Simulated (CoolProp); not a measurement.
The fluid at 293.15 K and 0.274 MPa flows at 1.2 m/s in a round tube of 50 mm bore and 45 µm roughness, fully developed (64/Re and Nu = 3.66 if laminar; Colebrook and Gnielinski if turbulent). The same conditions are run with several fluids, on thermodynamics alone (safety and materials aside).

The numbers come from the reference Helmholtz-energy equation of state of each fluid (propane: Lemmon 2009; R410A: Lemmon 2003; R125: Lemmon 2005; R1234yf: Lemmon 2022; ethane: Bücker 2006) in CoolProp. Blends and air are pseudo-pure fits.

```csv
fluid,Reynolds number,Darcy friction factor,pressure drop (Pa/m),heat-transfer coefficient (W/(m² K)),mass flow (kg/h)
propane,39000,0.0246,1.85,36.1,44.1
R410A,40100,0.0245,3.00,28.4,72.0
R125,66400,0.0229,4.65,43.7,120
R1234yf,67500,0.0228,4.51,46.2,116
ethane,22400,0.0271,1.35,26.5,29.3
```

Transport values come from each fluid's own correlations; those of R1234yf are estimates that may be off by 10 % or more.
